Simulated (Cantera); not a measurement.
## Stirred combustor or abatement burner

A perfectly stirred reactor is fed with C2H4 : O2 : N2 = 1 : 7.14 : 26.9 (molar parts), equivalence ratio 0.42, at 10.0 bar; it is adiabatic with a 800 K inlet, and is followed from long to short residence time, starting on the burning branch (τ in s: 0.081, 0.037, 0.017, 0.0074, 0.0034, 0.0015, 0.00068, 0.00031, 0.00014, 6.2e-05).

Model: GRI-Mech 3.0 (53 species, 325 reactions), integrated in Cantera. GRI-Mech 3.0 was tuned for natural gas; its chemistry of ethylene as a main component is partial and can be far from experiment.

```csv
τ (s),T (K),x C2H4,x O2,x CO,x C2H6,x H,x N2O,x CH3
0.081,1841,1.89e-6,0.118,8.19e-5,<1e-12,5.98e-7,8.58e-7,4.69e-8
0.037,1840,3.58e-6,0.118,0.000144,2.05e-12,9.15e-7,1.08e-6,1.00e-7
0.017,1838,6.42e-6,0.118,0.000252,7.42e-12,1.59e-6,1.47e-6,2.08e-7
0.0074,1836,1.14e-5,0.118,0.000456,2.72e-11,3.13e-6,2.12e-6,4.42e-7
0.0034,1832,1.90e-5,0.118,0.000787,8.52e-11,6.20e-6,2.95e-6,8.70e-7
0.0015,1825,3.18e-5,0.119,0.00139,2.66e-10,1.29e-5,3.91e-6,1.72e-6
0.00068,1814,5.22e-5,0.119,0.00241,7.75e-10,2.63e-5,4.59e-6,3.25e-6
0.00031,1797,8.61e-5,0.120,0.00417,2.27e-9,5.19e-5,4.73e-6,6.03e-6
0.00014,1766,0.000150,0.121,0.00734,7.54e-9,9.78e-5,4.24e-6,1.14e-5
6.2e-5,1707,0.000308,0.125,0.0135,3.88e-8,0.000164,3.08e-6,2.37e-5
```
x: mole fraction; the columns are a selection and need not sum to one.
